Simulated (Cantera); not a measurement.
What does this Cantera script print?

```python
import numpy as np
import cantera as ct

gas_names = """
    CL2 F
""".split()
cond_names = """
    PbF2(a) PbF2(b) PbF2(L) PbCL2(s) PbCL2(L)
""".split()


# ... load() reads the species with a 1 bar reference pressure and builds the phases ...
species = {s.name: s for s in load("nasa_gas.yaml", gas_names) + load("nasa_condensed.yaml", cond_names)}
# Each term lists the table entries of one substance; the one whose range holds T is used.
reactions = {
    'Cl2(g) + PbF2 = 2 F(g) + PbCl2':
        [(-1, ['CL2']), (-1, ['PbF2(a)', 'PbF2(b)', 'PbF2(L)']), (2, ['F']), (1, ['PbCL2(s)', 'PbCL2(L)'])],
}


def pick(names, T):
    return next(species[n] for n in names if species[n].thermo.min_temp <= T <= species[n].thermo.max_temp)


results = []
for label, terms in reactions.items():
    print(label)
    print("     T/K   dH/kJ  dS/(J/K)   dG/kJ   log10 K")
    for T in [500, 600, 700, 800, 900, 1000, 1100]:
        used = [(nu, pick(names, T)) for nu, names in terms]
        dH = sum(nu * s.thermo.h(T) for nu, s in used) / 1e6
        dS = sum(nu * s.thermo.s(T) for nu, s in used) / 1e3
        dG = dH - T * dS / 1e3
        logK = -dG * 1e6 / (ct.gas_constant * T * np.log(10))
        results.append((label, T, dH, dS, dG, logK, [s.name for _, s in used]))
        print(f"{T:8g} {dH:8.1f} {dS:8.1f} {dG:8.1f} {logK:8.2f}")
```

Result:

```
Cl2(g) + PbF2 = 2 F(g) + PbCl2
     T/K   dH/kJ  dS/(J/K)   dG/kJ   log10 K
     500    479.1    124.7    416.8   -43.54
     600    478.5    123.8    404.2   -35.19
     700    475.1    118.6    392.1   -29.26
     800    494.5    143.5    379.7   -24.79
     900    496.3    145.5    365.3   -21.20
    1000    499.0    148.4    350.6   -18.31
    1100    502.4    151.7    335.6   -15.94
```

Cantera with NASA thermochemical tables; ideal gases at 1 bar, condensed phases pure. Condensed species are held in their standard states even where they would react or evaporate.
